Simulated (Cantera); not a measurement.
A closed system holds: 1 mol HMDSO, 0.1 mol NO, 1.2 mol H2.

Equilibrium computed with Cantera from the NASA thermochemical tables; the gas is ideal and each condensed phase is pure. Candidate condensed phases: C, C6H6, C7H8, C8H18, H2O, Si, SiC, SiO2, Si2N2O, Si3N4; 151 gas species. The feed counts by its element totals alone. Mutual solubility and eutectic melting of coexisting phases are not modelled. The tables hold silica as quartz up to 1696 K and as liquid above; real silica turns to tridymite and cristobalite and melts near 1996 K. Equilibrium is a limit: real reactors are often held back by kinetics, nucleation or transport.

Question: What condenses at these points (T in °C, P in Pa): (775, 1200); (925, 5); (850, 33000); (900, 5); (800, 1200)?

Answer: 
```tsv
T (°C)	P in Pa	condensed phases	Si condensed (%)
775	1200	C + SiC + SiO2 + Si2N2O	100.0
925	5	C + SiC	100.0
850	33000	C + SiC + SiO2 + Si2N2O	100.0
900	5	C + SiC + Si2N2O	100.0
800	1200	C + SiC + SiO2 + Si2N2O	100.0
```
